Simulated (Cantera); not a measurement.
Source: NASA polynomial tables (part measured, part estimated), evaluated in Cantera. Values are per mole of reaction as written; species without (g) are pure solids or liquids, kept so even where they would boil at 1 bar.

### Question
Between 375 and 1175 K, where is each reaction favourable under standard conditions?
- O2(g) + 2 CrN = 2 Cr + 2 NO(g)

### Answer
- O2(g) + 2 CrN = 2 Cr + 2 NO(g): ΔG° is 346 kJ at 375 K and 207 kJ at 1175 K; it stays positive (K < 1). ΔH° is 406 kJ and ΔS° 169 J/K at 1175 K.
